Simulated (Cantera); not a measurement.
Reactions in the system Al-N-O

Source: NASA polynomial tables (part measured, part estimated), evaluated in Cantera. Values are per mole of reaction as written; species without (g) are pure solids or liquids, kept so even where they would boil at 1 bar.

2 Al + NO2(g) → Al2O(g) + NO(g)

| T (K) | ΔH° (kJ) | ΔS° (J/K) | ΔG° (kJ) | log10 K | condensed phases |
|---|---|---|---|---|---|
| 300 | -88.1 | 166.3 | -138.0 | 24.03 | Al(s) |
| 1300 | -126.4 | 122.5 | -285.6 | 11.47 | Al(l) |
| 1450 | -129.7 | 120.0 | -303.8 | 10.94 | Al(l) |
| 1600 | -133.1 | 117.8 | -321.6 | 10.50 | Al(l) |
| 1750 | -136.5 | 115.8 | -339.1 | 10.12 | Al(l) |
| 1900 | -139.9 | 113.9 | -356.3 | 9.80 | Al(l) |
| 2050 | -143.4 | 112.2 | -373.3 | 9.51 | Al(l) |
| 2200 | -146.9 | 110.5 | -390.0 | 9.26 | Al(l) |

Al2O(g) + N2(g) → 2 Al + N2O(g)

```csv
T (K),ΔH° (kJ),ΔS° (J/K),ΔG° (kJ),log10 K,condensed phases
300,226.8,-167.3,277.0,-48.23,Al(s)
1300,268.4,-118.8,422.8,-16.99,Al(l)
1450,272.3,-115.9,440.4,-15.86,Al(l)
1600,276.2,-113.3,457.6,-14.94,Al(l)
1750,280.2,-111.0,474.4,-14.16,Al(l)
1900,284.2,-108.8,490.9,-13.50,Al(l)
2050,288.2,-106.8,507.1,-12.92,Al(l)
2200,292.2,-104.9,522.9,-12.42,Al(l)
```
